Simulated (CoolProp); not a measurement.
A single-stage vapour-compression cycle with the fluid: evaporating at 326.15 K (dew point), condensing at 395.15 K (bubble point), superheat 10 K, subcooling 0 K, compressor efficiency 0.9, no pressure losses. The same conditions are run with several fluids, on thermodynamics alone (safety and materials aside).

Model: reference Helmholtz-energy equation of state of each fluid (R365MFC: Lemmon 2016; R245fa: Akasaka 2015; toluene: Lemmon 2006; R1234ze(Z): Akasaka 2019; n-hexane: Thol 2019; methanol: de Reuck 1993), in CoolProp.

Task: Rank R365MFC, R245fa, toluene, R1234ze(Z), n-hexane, methanol by cooling COP, highest first.

Result: methanol (3.47), toluene (3.38), n-hexane (2.79), R365MFC (2.51), R1234ze(Z) (2.46), R245fa (2.32)

| fluid | pressure ratio | discharge temperature (K) | refrigerating effect (kJ/kg) | volumetric capacity (kJ/m³) |
|---|---|---|---|---|
| R365MFC | 6.15 | 395.1 | 86.8 | 765 |
| R245fa | 5.33 | 396.5 | 78.1 | 1550 |
| toluene | 9.94 | 398.6 | 277 | 128 |
| R1234ze(Z) | 4.95 | 404.0 | 91.6 | 1800 |
| n-hexane | 6.96 | 395.2 | 188 | 359 |
| methanol | 10.7 | 500.4 | 942 | 702 |

The compression ends wet for: R365MFC; n-hexane.
